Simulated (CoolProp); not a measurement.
A single-stage vapour-compression cycle with the fluid: evaporating at 271.15 K (dew point), condensing at 304.15 K (bubble point), superheat 0 K, subcooling 8 K, compressor efficiency 0.65, no pressure losses. The same conditions are run with several fluids, on thermodynamics alone (safety and materials aside).

Computed with CoolProp (reference Helmholtz-energy equation of state of each fluid (R245fa: Akasaka 2015; the fluoroketone C6F12O (FK-5-1-12): McLinden 2015; R1123: Akasaka 2020; ammonia: Gao 2020; R113: Marx 1992; R507A: Lemmon 2003)). Blends and air are pseudo-pure fits.

### Question
Rank R245fa, the fluoroketone C6F12O (FK-5-1-12), R1123, ammonia, R113, R507A by cooling COP, highest first.

### Answer
R113 (5.03), R245fa (4.98), ammonia (4.83), the fluoroketone C6F12O (FK-5-1-12) (4.70), R507A (4.60), R1123 (4.44)

```
fluid                                pressure ratio  discharge temperature (K)  refrigerating effect (kJ/kg)  volumetric capacity (kJ/m³)
-----------------------------------  --------------  -------------------------  ----------------------------  ---------------------------
R245fa                                         3.80                      315.1                           174                          515
the fluoroketone C6F12O (FK-5-1-12)            4.61                      304.1                          74.7                          119
R1123                                          2.40                      321.8                           135                         6160
ammonia                                        3.02                      381.5                          1150                         3710
R113                                           4.14                      314.6                           137                          156
R507A                                          2.56                      315.9                           128                         3870
```

The compression ends wet for: the fluoroketone C6F12O (FK-5-1-12).
